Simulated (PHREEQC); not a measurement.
Part of a PHREEQC output (ion-association model, phreeqc.dat) (species under 1e-09 mol/kgw left out):

```
Initial solution 1.

-----------------------------Solution composition------------------------------

	Elements           Molality       Moles

	F                 1.656e-01   1.656e-01
	N(-3)             4.000e-02   4.000e-02
	Si                9.600e-05   9.600e-05

----------------------------Description of solution----------------------------

                                       pH  =   2.532      Charge balance
                                       pe  =   4.000
    Specific Conductance (µS/cm,  25°C)  = 5121
                        Density (g/cm³)  =   0.99870
                               Volume (L)  =   1.00531
                        Activity of water  =   0.997
                 Ionic strength (mol/kgw)  =   4.351e-02
                       Mass of water (kg)  =   1.000e+00
                 Total alkalinity (eq/kg)  =  -1.256e-01
                       Temperature (°C)  =  25.00
                  Electrical balance (eq)  =  -2.887e-13
 Percent error, 100*(Cat-|An|)/(Cat+|An|)  =  -0.00
                               Iterations  =  20
                                  Total H  = 1.112976e+02
                                  Total O  = 5.550622e+01

----------------------------Distribution of species----------------------------

                                               Log       Log       Log    mole V
   Species          Molality    Activity  Molality  Activity     Gamma  cm³/mol

   H+              3.416e-03   2.936e-03    -2.466    -2.532    -0.066      0.00
   H2O             5.551e+01   9.967e-01     1.744    -0.001     0.000     18.07
F             1.656e-01
   HF              1.090e-01   1.101e-01    -0.962    -0.958     0.004     12.50
   F-              3.048e-02   2.501e-02    -1.516    -1.602    -0.086     -1.15
   HF2-            1.275e-02   1.057e-02    -1.895    -1.976    -0.081     22.23
   SiF6-2          9.600e-05   4.627e-05    -4.018    -4.335    -0.317     43.24
N(-3)         4.000e-02
   NH4+            4.000e-02   3.245e-02    -1.398    -1.489    -0.091     18.10
   NH3             6.237e-09   6.299e-09    -8.205    -8.201     0.004     24.42
Si            9.600e-05
   SiF6-2          9.600e-05   4.627e-05    -4.018    -4.335    -0.317     43.24

------------------------------Saturation indices-------------------------------

  Phase               SI** log IAP   log K(298 K,   1 atm)

  Chalcedony      -11.23    -14.78   -3.55  SiO2
  H2(g)           -13.11    -16.21   -3.10  H2
  H2O(g)           -1.50     -0.00    1.50  H2O
  NH3(g)          -10.00     -8.20    1.80  NH3
  O2(g)           -57.06    -59.95   -2.89  O2
  Quartz          -10.80    -14.78   -3.98  SiO2
  SiO2(a)         -12.07    -14.78   -2.71  SiO2

**For a gas, SI = log10(fugacity). Fugacity = pressure * phi / 1 atm.
  For ideal gases, phi = 1.
```

Question: What share of the F does its main species hold, and what mean charge does dissolved F carry?

Answer: HF holds 66 % of the F; over all its species the charge per F is -0.26.

Precipitation was switched off in this run. Complexes and solids missing from the database can't appear. SiF6-2 is the database's only silicon fluoride. Rows of some solids may be left out of the saturation table. The pe isn't typed and stays at its default of 4, so the indices of metals, sulfur and redox gases mean little. The printed conductance leaves out ions that have no diffusion coefficient in the database.
